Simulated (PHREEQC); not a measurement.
**Hard or scaling water: an equilibrium model**

Solution (25 °C): 0.00097 mol/kgw BaCl2, 0.00049 mol/kgw Na2SO4 and 0.00025 mol/kgw MgSO4. Closed to the air; pH follows from the charge balance.

Model: ion-association model, wateq4f.dat, run in PHREEQC.

```json
{
  "ionic_strength": "0.00476 mol/kgw"
}
```

| species | molality | activity | log γ |
|---|---|---|---|
| Cl- | 0.00194 | 0.00180 | -0.033 |
| Na+ | 0.000978 | 0.000909 | -0.032 |
| Ba+2 | 0.000834 | 0.000623 | -0.126 |
| SO4-2 | 0.000584 | 0.000436 | -0.127 |
| Mg+2 | 0.000232 | 0.000174 | -0.124 |
| BaSO4 | 0.000136 | 0.000136 | 0.000 |
| MgSO4 | 1.78e-5 | 1.78e-5 | 0.000 |
| NaSO4- | 2.13e-6 | 1.99e-6 | -0.031 |

This is a speciation only: nothing precipitates in the calculation. The solution is supersaturated, for example in Barite, so a real one may precipitate; this is no full list.
